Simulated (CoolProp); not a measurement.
The fluid at 298.15 K and 7.37 MPa flows at 0.11 m/s in a round tube of 2 mm bore and 45 µm roughness, fully developed (64/Re and Nu = 3.66 if laminar; Colebrook and Gnielinski if turbulent). The same conditions are run with several fluids, on thermodynamics alone (safety and materials aside).

Values from CoolProp's reference Helmholtz-energy equation of state of each fluid (C3F8 (R218): Lemmon 2006; o-xylene: Zhou 2012; R1234ze(E): Thol 2016; ethane: Bücker 2006).

**Question.** Rank C3F8 (R218), o-xylene, R1234ze(E), ethane by Reynolds number, highest first.

**Answer.** ethane (1650), C3F8 (R218) (1450), R1234ze(E) (1230), o-xylene (241)

```tsv
fluid	Darcy friction factor	pressure drop (Pa/m)	heat-transfer coefficient (W/(m² K))	mass flow (kg/h)
C3F8 (R218)	0.0441	188	92.9	1.75
o-xylene	0.266	709	243	1.10
R1234ze(E)	0.0522	189	144	1.49
ethane	0.0387	43.0	150	0.457
```

Transport values come from each fluid's own correlations; those of C3F8 (R218), R1234ze(E) are estimates that may be off by 10 % or more.
